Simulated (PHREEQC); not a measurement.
Predominance of Cu at 25 °C: total Cu 1e-05 mol/kgw, S(6) 0.016, in an inert sodium salt; pH is set by adding NaOH or an inert acid, and the ionic strength runs from 0.049 to 0.20 mol/kgw over the map. No CO2 enters from the air. The second axis is pe, inside the stability field of water, with full redox equilibrium. Only these solids could form: Tenorite, Brochantite, Antlerite, Covellite, Chalcanthite, CuMetal, Cuprite, Chalcocite.  Each point names the form that holds most of the Cu.

The numbers come from PHREEQC with the ion-association model, wateq4f.dat.

### Question
At pe = -4, how does the predominant form change with pH (grid from 5 to 13, step 1)?

### Answer
Chalcocite (solid) at pH 5 to 6; Covellite (solid) at pH 7; Chalcocite (solid) at pH 8 to 9; CuMetal (solid) at pH 10 to 11; Cuprite (solid) at pH 12 to 13.

### Question
At pe = -8, how does the predominant form change with pH (grid from 9 to 13, step 1)?

### Answer
Chalcocite (solid) at pH 9 to 12; CuMetal (solid) at pH 13.

Phases and species missing from the database can't appear, and slow reactions may keep a real system off this map.
